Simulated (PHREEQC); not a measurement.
PHREEQC input (ion-association model, wateq4f.dat):

```
SOLUTION 1
  temp 25
  units mol/kgw
  pH 7 charge
  Br 0.018
  Cl 0.23
  Na 0.23
  S(6) 3.5e-05
  Mn(2) 3.5e-05
END
```

Output (species under 1e-12 mol/kgw left out):

```
Initial solution 1.

-----------------------------Solution composition------------------------------

	Elements           Molality       Moles

	Br                1.800e-02   1.800e-02
	Cl                2.300e-01   2.300e-01
	Mn(2)             3.500e-05   3.500e-05
	Na                2.300e-01   2.300e-01
	S(6)              3.500e-05   3.500e-05

----------------------------Description of solution----------------------------

                                       pH  =   1.848      Charge balance
                                       pe  =   4.000
                        Activity of water  =   0.992
                 Ionic strength (mol/kgw)  =   2.481e-01
                       Mass of water (kg)  =   1.000e+00
                 Total alkalinity (eq/kg)  =  -1.800e-02
                       Temperature (°C)  =  25.00
                  Electrical balance (eq)  =   2.080e-13
 Percent error, 100*(Cat-|An|)/(Cat+|An|)  =   0.00
                               Iterations  =   9
                                  Total H  = 1.110304e+02
                                  Total O  = 5.550636e+01

----------------------------Distribution of species----------------------------

                                               Log       Log       Log    mole V
   Species          Molality    Activity  Molality  Activity     Gamma  cm³/mol

   H+              1.799e-02   1.420e-02    -1.745    -1.848    -0.103      0.00
   OH-             1.014e-12   6.990e-13   -11.994   -12.155    -0.162     (0)
   H2O             5.551e+01   9.916e-01     1.744    -0.004     0.000     18.07
Br            1.800e-02
   Br-             1.800e-02   1.329e-02    -1.745    -1.876    -0.132     (0)
Cl            2.300e-01
   Cl-             2.300e-01   1.599e-01    -0.638    -0.796    -0.158     (0)
   MnCl+           7.486e-06   5.427e-06    -5.126    -5.265    -0.140     (0)
   MnCl2           3.578e-07   3.788e-07    -6.446    -6.422     0.025     (0)
   MnCl3-          2.302e-08   1.668e-08    -7.638    -7.778    -0.140     (0)
Mn(2)         3.500e-05
   Mn+2            2.713e-05   8.330e-06    -4.567    -5.079    -0.513     (0)
   MnCl+           7.486e-06   5.427e-06    -5.126    -5.265    -0.140     (0)
   MnCl2           3.578e-07   3.788e-07    -6.446    -6.422     0.025     (0)
   MnCl3-          2.302e-08   1.668e-08    -7.638    -7.778    -0.140     (0)
   MnSO4           7.208e-09   7.632e-09    -8.142    -8.117     0.025     (0)
Na            2.300e-01
   Na+             2.300e-01   1.686e-01    -0.638    -0.773    -0.135     (0)
   NaSO4-          5.938e-06   4.353e-06    -5.226    -5.361    -0.135     (0)
S(6)          3.500e-05
   SO4-2           1.909e-05   5.152e-06    -4.719    -5.288    -0.569     (0)
   HSO4-           9.963e-06   7.113e-06    -5.002    -5.148    -0.146     (0)
   NaSO4-          5.938e-06   4.353e-06    -5.226    -5.361    -0.135     (0)
   MnSO4           7.208e-09   7.632e-09    -8.142    -8.117     0.025     (0)

------------------------------Saturation indices-------------------------------

  Phase               SI** log IAP   log K(298 K,   1 atm)

  Birnessite      -33.30     10.30   43.60  MnO2
  H2(g)           -11.70    -14.85   -3.15  H2
  H2O(g)           -1.51     -0.00    1.51  H2O
  Halite           -3.15     -1.57    1.58  NaCl
  Hausmannite     -53.50      7.53   61.03  Mn3O4
  Manganite       -20.88      4.46   25.34  MnOOH
  Mirabilite       -5.76     -6.87   -1.11  Na2SO4:10H2O
  MnCl2:4H2O       -9.40     -6.69    2.71  MnCl2:4H2O
  MnSO4           -13.04    -10.37    2.67  MnSO4
  Nsutite         -32.26     10.30   42.56  MnO2
  O2(g)           -59.80    -62.70   -2.89  O2
  Pyrochroite     -16.59     -1.39   15.20  Mn(OH)2
  Pyrolusite      -31.08     10.30   41.38  MnO2
  Thenardite       -6.66     -6.83   -0.18  Na2SO4

**For a gas, SI = log10(fugacity). Fugacity = pressure * phi / 1 atm.
  For ideal gases, phi = 1.
```

This is a speciation only: nothing precipitates in the calculation. Species that the database lacks are ignored. Rows of some solids may be left out of the saturation table. The pe isn't typed and stays at its default of 4, so the indices of metals, sulfur and redox gases mean little.
